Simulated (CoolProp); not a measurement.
The fluid at 376.79 K and 0.826 MPa is throttled through a valve to 0.106 MPa with no heat exchange. The same conditions are run with several fluids, on thermodynamics alone (safety and materials aside).

Computed with CoolProp (reference Helmholtz-energy equation of state of each fluid (R125: Lemmon 2005; 1-butene: Lemmon 2005; sulfur hexafluoride: Guder 2009; oxygen: Schmidt 1985; cis-2-butene: Lemmon 2005)).

**Question.** Rank R125, 1-butene, sulfur hexafluoride, oxygen, cis-2-butene by temperature change (K), highest first.

**Answer.** oxygen (-1.2), sulfur hexafluoride (-3.7), R125 (-5.1), 1-butene (-9.9), cis-2-butene (-11.6)

```
fluid                final density (kg/m³)
-------------------  ---------------------
R125                                  4.15
1-butene                              1.98
sulfur hexafluoride                   5.02
oxygen                                1.09
cis-2-butene                          1.99
```

Above 300 K oxygen's equation is extrapolated.
